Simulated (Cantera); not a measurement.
Standard-state values (1 bar) from the NASA 1993 polynomials, evaluated with Cantera. Values are per mole of reaction as written; species without (g) are pure solids or liquids, kept so even where they would boil at 1 bar.

Between 300 and 1950 K, where is each reaction favourable under standard conditions?
- Sr + H2O2(g) = Sr(OH)2


- Sr + H2O2(g) = Sr(OH)2: ΔG° is -775 kJ at 300 K and -549 kJ at 1950 K; it stays negative (K > 1). ΔH° is -743 kJ and ΔS° -100 J/K at 1950 K.
